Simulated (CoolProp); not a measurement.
1-butene at 298.15 K and 0.18 MPa is throttled through a valve to 0.0848 MPa with no heat exchange. Each further row changes one setting.

The numbers come from the reference Helmholtz-energy equation of state, Lemmon 2005 in CoolProp. It is a short technical equation, of lower accuracy than the large ones.

| case | temperature change (K) | final density (kg/m³) |
|---|---|---|
| as stated | -2.7 | 1.98 |
| outlet pressure 0.0254 MPa | -4.5 | 0.588 |
| outlet pressure 0.11 MPa | -2.0 | 2.59 |
